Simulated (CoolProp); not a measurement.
The fluid at 322.83 K and 0.854 MPa is throttled through a valve to 0.46 MPa with no heat exchange. The same conditions are run with several fluids, on thermodynamics alone (safety and materials aside).

Values from CoolProp's reference Helmholtz-energy equation of state of each fluid (R1234ze(Z): Akasaka 2019; the fluoroketone C6F12O (FK-5-1-12): McLinden 2015; 1-butene: Lemmon 2005; R236FA: Pan 2012; cyclohexane: Zhou 2014).

```json
[
 {"fluid": "R1234ze(Z)", "temperature change (K)": "(withheld)", "final phase": "liquid", "final density (kg/m³)": "(withheld)"},
 {"fluid": "the fluoroketone C6F12O (FK-5-1-12)", "temperature change (K)": "+0.1", "final phase": "liquid", "final density (kg/m³)": "(withheld)"},
 {"fluid": "1-butene", "temperature change (K)": "-9.5", "final phase": "(withheld)", "final density (kg/m³)": "(withheld)"},
 {"fluid": "R236FA", "temperature change (K)": "-7.9", "final phase": "two-phase, vapour fraction 0.076", "final density (kg/m³)": "(withheld)"},
 {"fluid": "cyclohexane", "temperature change (K)": "+0.2", "final phase": "liquid", "final density (kg/m³)": "751"}
]
```

Q: Complete the blanks.

A: 
- R1234ze(Z), temperature change (K): +0.0
- R1234ze(Z), final density (kg/m³): 1160
- the fluoroketone C6F12O (FK-5-1-12), final density (kg/m³): 1530
- 1-butene, final phase: two-phase, vapour fraction 0.067
- 1-butene, final density (kg/m³): 131
- R236FA, final density (kg/m³): 316
